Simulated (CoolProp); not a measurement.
A single-stage vapour-compression cycle with the fluid: evaporating at 282.15 K (dew point), condensing at 345.15 K (bubble point), superheat 5 K, subcooling 0 K, compressor efficiency 0.9, no pressure losses. The same conditions are run with several fluids, on thermodynamics alone (safety and materials aside).

Model: reference Helmholtz-energy equation of state of each fluid (R124: de Vries 1995; cyclopentane: Gedanitz 2015; isopentane: Lemmon 2006; R245ca: Zhou 2016; R123: Younglove 1994; R227EA: Lemmon 2016), in CoolProp.

```tsv
fluid	cooling COP	pressure ratio	discharge temperature (K)	refrigerating effect (kJ/kg)	volumetric capacity (kJ/m³)
R124	2.64	___	348.6	84.7	___
cyclopentane	3.30	9.36	___	___	195
isopentane	2.91	___	345.1	216	___
R245ca	2.92	8.93	345.2	129	383
R123	3.06	8.21	349.7	116	368
R227EA	___	___	345.1	45.6	964
```

**Question.** Fill in the missing entries.

**Answer.** 
- R124, pressure ratio: 5.84
- R124, volumetric capacity (kJ/m³): 1180
- cyclopentane, discharge temperature (K): 361.3
- cyclopentane, refrigerating effect (kJ/kg): 304
- isopentane, pressure ratio: 7.46
- isopentane, volumetric capacity (kJ/m³): 337
- R227EA, cooling COP: 1.96
- R227EA, pressure ratio: 5.76

The compression ends wet for: isopentane; R245ca; R227EA.
